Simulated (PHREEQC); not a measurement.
# Alkaline etch or developer: an equilibrium model

Make-up at 20 °C: 0.027 mol/kgw LiOH, 5.1e-05 mol/kgw H4SiO4 and 0.00015 mol/kgw (CH3)4NCl. Closed to the air; pH follows from the charge balance.

The numbers come from PHREEQC with the ion-association model, phreeqc.dat.

### Question
Give the saturation index SI = log(IAP/K) of Quartz (SiO2), Chalcedony (SiO2), SiO2(a) (SiO2), before anything precipitates. Which could form?

### Answer
Quartz -3.02; Chalcedony -3.46; SiO2(a) -4.32. All of them are undersaturated. (pH 12.53.)

(CH3)4N+ isn't in the database: it is added as a free cation with an ion size of 4 Å.

A positive SI says that a solid can form, not how fast.
